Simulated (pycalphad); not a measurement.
CALPHAD calculation (pycalphad, COST 507 light-alloy database (1999)), 1 atm. These are 1990s assessments: newer ones move some temperatures and phases.

### Question
Which phases does Al-23 at.% Mn hold at 340 °C, with what compositions and amounts?

### Answer
AL4MN with 20.0 at.% Mn and AL11MN4 with 26.7 at.% Mn. The lever rule gives (23 − 20.0)/(26.7 − 20.0) = 0.45 of AL11MN4 and 0.55 of AL4MN.

### Question
Which phases does Al-36 at.% Mn hold at 1105 °C, with what compositions and amounts?

### Answer
liquid with 33.1 at.% Mn and AL8MN5_D810 with 43.4 at.% Mn. The lever rule gives (36 − 33.1)/(43.4 − 33.1) = 0.28 of AL8MN5_D810 and 0.72 of liquid.

### Question
Which phases does Al-15 at.% Mn hold at 850 °C, with what compositions and amounts?

### Answer
liquid with 7.0 at.% Mn and AL4MN with 20.0 at.% Mn. The lever rule gives (15 − 7.0)/(20.0 − 7.0) = 0.61 of AL4MN and 0.39 of liquid.

### Question
Which phases does Al-11 at.% Mn hold at 595 °C, with what compositions and amounts?

### Answer
fcc with 0.38 at.% Mn and AL6MN with 14.3 at.% Mn. The lever rule gives (11 − 0.4)/(14.3 − 0.4) = 0.76 of AL6MN and 0.24 of fcc.

Database names, with the compositions (at.%) that they take in these runs: AL8MN5_D810: Al 49-67 Mn 33-51; AL11MN4: Al 73 Mn 27; AL4MN: Al 80 Mn 20; AL6MN: Al 86 Mn 14.
